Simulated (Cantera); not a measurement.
# Dilute partial oxidation

An isothermal, constant-pressure homogeneous reactor starts with C2H6 : O2 : N2 = 0.015 : 0.1 : 1 (molar parts), at 1275 K and 5.00 bar.

Computed with Cantera and GRI-Mech 3.0 (53 species, 325 reactions). The temperature is held fixed by assumption; the heat of reaction is taken as removed at once.

```
t (s)     x C2H6    x O2     x NO       x O     x H2O
--------  ------  ------  -------  --------  --------
1.00e-6   0.0135  0.0897   <1e-12  9.49e-11  6.55e-10
6.77e-6   0.0135  0.0897   <1e-12   1.16e-9   5.22e-8
4.59e-5   0.0134  0.0897   <1e-12   1.38e-8   4.74e-6
0.000311  0.0123  0.0890   <1e-12   1.76e-7  0.000790
0.00210   <1e-12  0.0461  4.14e-8   2.66e-5    0.0398
0.0143    <1e-12  0.0424  5.81e-8   6.57e-7    0.0401
0.0965    <1e-12  0.0423  7.46e-8   1.87e-8    0.0401
0.654     <1e-12  0.0423  7.56e-8   1.05e-8    0.0401
4.43      <1e-12  0.0423  7.60e-8   1.03e-8    0.0401
30.0      <1e-12  0.0423  7.83e-8   1.03e-8    0.0401
```
x: mole fraction; the columns are a selection and need not sum to one.

Equilibrium at this temperature and pressure: C2H6 <1e-12, O2 0.0422, NO 0.000161, O 1.03e-8, H2O 0.0401 (gas phase only).
